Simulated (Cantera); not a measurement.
A Cantera script and what it prints.

```python
import numpy as np
import cantera as ct

gas_names = """
    H2O2 HCL AL2O ALCL3 H2O O3 AL
""".split()
cond_names = """

""".split()


# ... load() reads the species with a 1 bar reference pressure and builds the phases ...
species = {s.name: s for s in load("nasa_gas.yaml", gas_names) + load("nasa_condensed.yaml", cond_names)}
# Each term lists the table entries of one substance; the one whose range holds T is used.
reactions = {
    '2 H2O2(g) + 6 HCl(g) + Al2O(g) = 2 AlCl3(g) + 5 H2O(g)':
        [(-2, ['H2O2']), (-6, ['HCL']), (-1, ['AL2O']), (2, ['ALCL3']), (5, ['H2O'])],
    '2 AlCl3(g) + 3 H2O2(g) = 6 HCl(g) + 2 O3(g) + 2 Al(g)':
        [(-2, ['ALCL3']), (-3, ['H2O2']), (6, ['HCL']), (2, ['O3']), (2, ['AL'])],
}


def pick(names, T):
    return next(species[n] for n in names if species[n].thermo.min_temp <= T <= species[n].thermo.max_temp)


results = []
for label, terms in reactions.items():
    print(label)
    print("     T/K   dH/kJ  dS/(J/K)   dG/kJ   log10 K")
    for T in [300, 1350, 1450, 1550, 1650, 1750, 1850]:
        used = [(nu, pick(names, T)) for nu, names in terms]
        dH = sum(nu * s.thermo.h(T) for nu, s in used) / 1e6
        dS = sum(nu * s.thermo.s(T) for nu, s in used) / 1e3
        dG = dH - T * dS / 1e3
        logK = -dG * 1e6 / (ct.gas_constant * T * np.log(10))
        results.append((label, T, dH, dS, dG, logK, [s.name for _, s in used]))
        print(f"{T:8g} {dH:8.1f} {dS:8.1f} {dG:8.1f} {logK:8.2f}")
```

Result:

```
2 H2O2(g) + 6 HCl(g) + Al2O(g) = 2 AlCl3(g) + 5 H2O(g)
     T/K   dH/kJ  dS/(J/K)   dG/kJ   log10 K
     300  -1406.6   -269.6  -1325.8   230.83
    1350  -1409.8   -272.9  -1041.4    40.29
    1450  -1410.1   -273.2  -1014.1    36.53
    1550  -1410.4   -273.3   -986.7    33.25
    1650  -1410.6   -273.5   -959.4    30.37
    1750  -1410.8   -273.5   -932.1    27.82
    1850  -1410.8   -273.6   -904.7    25.54
2 AlCl3(g) + 3 H2O2(g) = 6 HCl(g) + 2 O3(g) + 2 Al(g)
     T/K   dH/kJ  dS/(J/K)   dG/kJ   log10 K
     300   1967.3    596.1   1788.5  -311.39
    1350   1964.8    599.0   1156.2   -44.74
    1450   1963.7    598.2   1096.4   -39.49
    1550   1962.7    597.5   1036.6   -34.93
    1650   1961.9    597.0    976.9   -30.92
    1750   1961.4    596.7    917.2   -27.38
    1850   1961.2    596.6    857.5   -24.21
```

Cantera with NASA thermochemical tables; ideal gases at 1 bar, condensed phases pure. Condensed species are held in their standard states even where they would react or evaporate.
